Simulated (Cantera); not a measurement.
What does this Cantera script print?

```python
import numpy as np
import cantera as ct

gas_names = """
    O PbO CL
""".split()
cond_names = """
    PbCL2(s) PbCL2(L)
""".split()


def load(file, names, dense=False):
    # The tables refer to 1 bar. Condensed volumes are neglected.
    table = {s.name: s for s in ct.Species.list_from_file(file)}
    out = []
    for n in names:
        d = dict(table[n].input_data)
        d["thermo"] = dict(d["thermo"], **{"reference-pressure": 1e5})
        if dense:
            d["equation-of-state"] = {"model": "constant-volume", "density": "1e6 g/cm^3"}
        out.append(ct.Species.from_dict(d))
    return out


species = {s.name: s for s in load("nasa_gas.yaml", gas_names) + load("nasa_condensed.yaml", cond_names)}
# Each term lists the table entries of one substance; the one whose range holds T is used.
reactions = {
    'PbCl2 + O(g) = PbO(g) + 2 Cl(g)':
        [(-1, ['PbCL2(s)', 'PbCL2(L)']), (-1, ['O']), (1, ['PbO']), (2, ['CL'])],
}


def pick(names, T):
    return next(species[n] for n in names if species[n].thermo.min_temp <= T <= species[n].thermo.max_temp)


results = []
for label, terms in reactions.items():
    print(label)
    print("     T/K   dH/kJ  dS/(J/K)   dG/kJ   log10 K")
    for T in [500, 650, 800, 950, 1100, 1250]:
        used = [(nu, pick(names, T)) for nu, names in terms]
        dH = sum(nu * s.thermo.h(T) for nu, s in used) / 1e6
        dS = sum(nu * s.thermo.s(T) for nu, s in used) / 1e3
        dG = dH - T * dS / 1e3
        logK = -dG * 1e6 / (ct.gas_constant * T * np.log(10))
        results.append((label, T, dH, dS, dG, logK, [s.name for _, s in used]))
        print(f"{T:8g} {dH:8.1f} {dS:8.1f} {dG:8.1f} {logK:8.2f}")
```

It prints:

```
PbCl2 + O(g) = PbO(g) + 2 Cl(g)
     T/K   dH/kJ  dS/(J/K)   dG/kJ   log10 K
     500    418.5    261.6    287.7   -30.06
     650    414.8    255.0    249.0   -20.01
     800    388.0    220.1    211.9   -13.84
     950    380.4    211.4    179.6    -9.87
    1100    372.8    203.9    148.4    -7.05
    1250    365.1    197.4    118.4    -4.95
```

Cantera with NASA thermochemical tables; ideal gases at 1 bar, condensed phases pure. Condensed species are held in their standard states even where they would react or evaporate.
